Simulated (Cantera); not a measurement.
Feed: 1 mol Si, 5.5 mol HBr, held at 1375 K and 0.100 bar.

Equilibrium computed with Cantera from the NASA thermochemical tables; the gas is ideal and each condensed phase is pure. Candidate condensed phases: Br2, Si; 19 gas species. The tables' values for SiBr3 are old estimates; treat these amounts as uncertain. The numbers say what is thermodynamically allowed, not how fast it happens.

Base state: HBr 0.444, H2 0.347, SiBr4 0.131, SiBr2 0.0571, SiBr3 0.0157, SiHBr3 0.00401, Br 0.00138, SiH2Br2 5.89e-5 (mole fractions); condensed: gas only.

Problem. What changes in the equilibrium state with this change: temperature from 1375 K to 898.15 K?

Solution. 
```json
[
 {"species": "H2", "before": "0.347", "after": "0.444"},
 {"species": "HBr", "before": "0.444", "after": "0.334"},
 {"species": "SiBr4", "before": "0.131", "after": "0.222"},
 {"species": "SiBr2", "before": "0.0571", "after": "5.61e-7"},
 {"species": "SiBr3", "before": "0.0157", "after": "1.45e-5"},
 {"species": "Br", "before": "0.00138", "after": "7.69e-7"},
 {"species": "SiH2Br2", "before": "5.89e-5", "after": "4.58e-7"},
 {"species": "SiHBr3", "before": "0.00401", "after": "0.000465"}
]
```
